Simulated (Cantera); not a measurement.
A Cantera script and what it prints.

```python
import numpy as np
import cantera as ct

gas_names = """
    H HNO HNO2 HNO3 HO2 H2 H2O H2O2 N NH NH2 NH3 NH2OH NO NO2 NO3 N2 N2H2 N2H4 N2O O OH O2 O3 Si SiH
    SiH2 SiH3 SiH4 SiN SiO SiO2 Si2 Si2N Si3
""".split()
cond_names = """
    H2O(s) H2O(L) Si(cr) Si(L) SiO2(Lqz) SiO2(hqz) SiO2(L) Si2N2O(s) Si3N4(a)
""".split()


def load(file, names, dense=False):
    # The tables refer to 1 bar. Condensed volumes are neglected.
    table = {s.name: s for s in ct.Species.list_from_file(file)}
    out = []
    for n in names:
        d = dict(table[n].input_data)
        d["thermo"] = dict(d["thermo"], **{"reference-pressure": 1e5})
        if dense:
            d["equation-of-state"] = {"model": "constant-volume", "density": "1e6 g/cm^3"}
        out.append(ct.Species.from_dict(d))
    return out


gas = ct.Solution(thermo="ideal-gas", species=load("nasa_gas.yaml", gas_names))
cond = {s.name: ct.Solution(thermo="fixed-stoichiometry", species=[s], name=s.name)
        for s in load("nasa_condensed.yaml", cond_names, dense=True)}
atoms = {
    'Si2H6': {'Si': 2, 'H': 6},
    'N2O': {'N': 2, 'O': 1},
    'N2': {'N': 2},
}
top_T = {'Si2N2O(s)': 2100, 'Si3N4(a)': 2400}  # K; cautious upper limits of use, not melting points


def equilibrate(T, P, feed):
    n = {}
    for name, mol in feed.items():
        for a, k in atoms[name].items():
            n[a] = n.get(a, 0.0) + k * mol
    gas.TPX = T, P, n
    mass = sum(n.values()) * gas.mean_molecular_weight
    gas.equilibrate("TP")
    valid = [c for c in cond.values() if c.min_temp <= T <= top_T.get(c.name, c.max_temp)]
    mix = ct.Mixture([(gas, mass / gas.mean_molecular_weight)] + [(c, 0.0) for c in valid])
    mix.T, mix.P = T, P
    mix.equilibrate("TP", solver="vcs", rtol=1e-11, max_steps=5000)
    return mix


results = []
P = 133.322  # Pa
for T in [823, 923, 1023, 1123, 1223, 1323, 1423, 1523, 1623, 1723, 1823]:
    for m in [1.1, 1.3, 1.6, 2, 2.5, 3.1, 3.8, 4.7, 5.8, 7.2, 8.9, 11, 14]:
        feed = {'Si2H6': 1, 'N2O': m, 'N2': 1.6}  # mol
        mix = equilibrate(T, P, feed)
        results.append((T, P, feed, dict(zip(mix.species_names, mix.species_moles))))

for T, P, feed, n in results:
    print(f"{T:7g} {feed['N2O']:10.4g}  " + (" + ".join(c for c in cond_names if n.get(c, 0) > 1e-12) or "gas only"))
```

Output:

```
    823        1.1  SiO2(Lqz) + Si2N2O(s)
    823        1.3  SiO2(Lqz) + Si2N2O(s)
    823        1.6  SiO2(Lqz) + Si2N2O(s)
    823          2  SiO2(Lqz) + Si2N2O(s)
    823        2.5  SiO2(Lqz) + Si2N2O(s)
    823        3.1  SiO2(Lqz) + Si2N2O(s)
    823        3.8  SiO2(Lqz) + Si2N2O(s)
    823        4.7  SiO2(Lqz)
    823        5.8  SiO2(Lqz)
    823        7.2  SiO2(Lqz)
    823        8.9  SiO2(Lqz)
    823         11  SiO2(Lqz)
    823         14  SiO2(Lqz)
    923        1.1  SiO2(hqz) + Si2N2O(s)
    923        1.3  SiO2(hqz) + Si2N2O(s)
    923        1.6  SiO2(hqz) + Si2N2O(s)
    923          2  SiO2(hqz) + Si2N2O(s)
    923        2.5  SiO2(hqz) + Si2N2O(s)
    923        3.1  SiO2(hqz) + Si2N2O(s)
    923        3.8  SiO2(hqz) + Si2N2O(s)
    923        4.7  SiO2(hqz)
    923        5.8  SiO2(hqz)
    923        7.2  SiO2(hqz)
    923        8.9  SiO2(hqz)
    923         11  SiO2(hqz)
    923         14  SiO2(hqz)
   1023        1.1  SiO2(hqz) + Si2N2O(s)
   1023        1.3  SiO2(hqz) + Si2N2O(s)
   1023        1.6  SiO2(hqz) + Si2N2O(s)
   1023          2  SiO2(hqz) + Si2N2O(s)
   1023        2.5  SiO2(hqz) + Si2N2O(s)
   1023        3.1  SiO2(hqz) + Si2N2O(s)
   1023        3.8  SiO2(hqz) + Si2N2O(s)
   1023        4.7  SiO2(hqz)
   1023        5.8  SiO2(hqz)
   1023        7.2  SiO2(hqz)
   1023        8.9  SiO2(hqz)
   1023         11  SiO2(hqz)
   1023         14  SiO2(hqz)
   1123        1.1  SiO2(hqz) + Si2N2O(s)
   1123        1.3  SiO2(hqz) + Si2N2O(s)
   1123        1.6  SiO2(hqz) + Si2N2O(s)
   1123          2  SiO2(hqz) + Si2N2O(s)
   1123        2.5  SiO2(hqz) + Si2N2O(s)
   1123        3.1  SiO2(hqz) + Si2N2O(s)
   1123        3.8  SiO2(hqz) + Si2N2O(s)
   1123        4.7  SiO2(hqz)
   1123        5.8  SiO2(hqz)
   1123        7.2  SiO2(hqz)
   1123        8.9  SiO2(hqz)
   1123         11  SiO2(hqz)
   1123         14  SiO2(hqz)
   1223        1.1  SiO2(hqz) + Si2N2O(s)
   1223        1.3  SiO2(hqz) + Si2N2O(s)
   1223        1.6  SiO2(hqz) + Si2N2O(s)
   1223          2  SiO2(hqz) + Si2N2O(s)
   1223        2.5  SiO2(hqz) + Si2N2O(s)
   1223        3.1  SiO2(hqz) + Si2N2O(s)
   1223        3.8  SiO2(hqz) + Si2N2O(s)
   1223        4.7  SiO2(hqz)
   1223        5.8  SiO2(hqz)
   1223        7.2  SiO2(hqz)
   1223        8.9  SiO2(hqz)
   1223         11  SiO2(hqz)
   1223         14  SiO2(hqz)
   1323        1.1  SiO2(hqz) + Si2N2O(s)
   1323        1.3  SiO2(hqz) + Si2N2O(s)
   1323        1.6  SiO2(hqz) + Si2N2O(s)
   1323          2  SiO2(hqz) + Si2N2O(s)
   1323        2.5  SiO2(hqz) + Si2N2O(s)
   1323        3.1  SiO2(hqz) + Si2N2O(s)
   1323        3.8  SiO2(hqz) + Si2N2O(s)
   1323        4.7  SiO2(hqz)
   1323        5.8  SiO2(hqz)
   1323        7.2  SiO2(hqz)
   1323        8.9  SiO2(hqz)
   1323         11  SiO2(hqz)
   1323         14  SiO2(hqz)
   1423        1.1  SiO2(hqz) + Si2N2O(s)
   1423        1.3  SiO2(hqz) + Si2N2O(s)
   1423        1.6  SiO2(hqz) + Si2N2O(s)
   1423          2  SiO2(hqz) + Si2N2O(s)
   1423        2.5  SiO2(hqz) + Si2N2O(s)
   1423        3.1  SiO2(hqz) + Si2N2O(s)
   1423        3.8  SiO2(hqz) + Si2N2O(s)
   1423        4.7  SiO2(hqz)
   1423        5.8  SiO2(hqz)
   1423        7.2  SiO2(hqz)
   1423        8.9  SiO2(hqz)
   1423         11  SiO2(hqz)
   1423         14  SiO2(hqz)
   1523        1.1  SiO2(hqz) + Si2N2O(s)
   1523        1.3  SiO2(hqz) + Si2N2O(s)
   1523        1.6  SiO2(hqz) + Si2N2O(s)
   1523          2  SiO2(hqz) + Si2N2O(s)
   1523        2.5  SiO2(hqz) + Si2N2O(s)
   1523        3.1  SiO2(hqz) + Si2N2O(s)
   1523        3.8  SiO2(hqz)
   1523        4.7  SiO2(hqz)
   1523        5.8  SiO2(hqz)
   1523        7.2  SiO2(hqz)
   1523        8.9  SiO2(hqz)
   1523         11  SiO2(hqz)
   1523         14  SiO2(hqz)
   1623        1.1  Si2N2O(s)
   1623        1.3  Si2N2O(s)
   1623        1.6  Si2N2O(s)
   1623          2  Si2N2O(s)
   1623        2.5  SiO2(hqz)
   1623        3.1  SiO2(hqz)
   1623        3.8  SiO2(hqz)
   1623        4.7  SiO2(hqz)
   1623        5.8  SiO2(hqz)
   1623        7.2  SiO2(hqz)
   1623        8.9  SiO2(hqz)
   1623         11  SiO2(hqz)
   1623         14  SiO2(hqz)
   1723        1.1  Si(L)
   1723        1.3  Si(L)
   1723        1.6  Si(L)
   1723          2  gas only
   1723        2.5  SiO2(L)
   1723        3.1  SiO2(L)
   1723        3.8  SiO2(L)
   1723        4.7  SiO2(L)
   1723        5.8  SiO2(L)
   1723        7.2  SiO2(L)
   1723        8.9  SiO2(L)
   1723         11  SiO2(L)
   1723         14  SiO2(L)
   1823        1.1  Si(L)
   1823        1.3  Si(L)
   1823        1.6  Si(L)
   1823          2  gas only
   1823        2.5  SiO2(L)
   1823        3.1  SiO2(L)
   1823        3.8  SiO2(L)
   1823        4.7  SiO2(L)
   1823        5.8  SiO2(L)
   1823        7.2  SiO2(L)
   1823        8.9  SiO2(L)
   1823         11  SiO2(L)
   1823         14  SiO2(L)
```

These are equilibrium values from Cantera (NASA tables, ideal gas, pure condensed phases), not measurements of a reactor. The feed counts by its element totals alone. Mutual solubility and eutectic melting of coexisting phases are not modelled. The tables hold silica as quartz up to 1696 K and as liquid above; real silica turns to tridymite and cristobalite and melts near 1996 K.
